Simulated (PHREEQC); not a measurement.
NaOH is added in steps, without added water, to 1 kg of water holding 49 mmol/kgw HF, 0.71 mmol/kgw NH4HF2, 0.04 mmol/kgw H4SiO4 and 0.18 mmol/kgw H2SO4, at 5 °C. Oxygen is held at 0.21 atm. No CO2 enters from the air. No solid was allowed to form.

Base run: PHREEQC, ion-association model, wateq4f.dat. Each further column changes one thing. The table gives F- (mol/kgw).

```
NaOH added (mol)     base  Debye-Hückel limiting law  all activity coefficients set to 1  Davies equation for every ion  metal-ligand complexes left out
----------------  -------  -------------------------  ----------------------------------  -----------------------------  -------------------------------
0                 0.00585                    0.00592                             0.00542                        0.00587                          0.00585
0.0054            0.00878                    0.00887                             0.00833                        0.00880                          0.00879
0.0081             0.0106                     0.0107                              0.0101                         0.0106                           0.0106
0.0135             0.0146                     0.0147                              0.0142                         0.0146                           0.0147
0.0189             0.0191                     0.0192                              0.0188                         0.0191                           0.0192
0.0216             0.0215                     0.0216                              0.0212                         0.0215                           0.0216
0.027              0.0264                     0.0265                              0.0261                         0.0264                           0.0266
0.0324             0.0315                     0.0315                              0.0312                         0.0315                           0.0318
0.0351             0.0341                     0.0342                              0.0338                         0.0341                           0.0345
0.0405             0.0394                     0.0395                              0.0391                         0.0394                           0.0400
0.0459             0.0450                     0.0451                              0.0446                         0.0450                           0.0458
0.0486             0.0478                     0.0479                              0.0474                         0.0478                           0.0487
0.054              0.0494                     0.0495                              0.0489                         0.0494                           0.0504
```

wateq4f.dat counts part of the HF as a dimer, H2F2, which phreeqc.dat doesn't know; its constant is uncertain. At this temperature some constants are extrapolated from 25 °C, and those without enthalpy data are left unchanged. SiF6-2 is the database's only silicon fluoride.
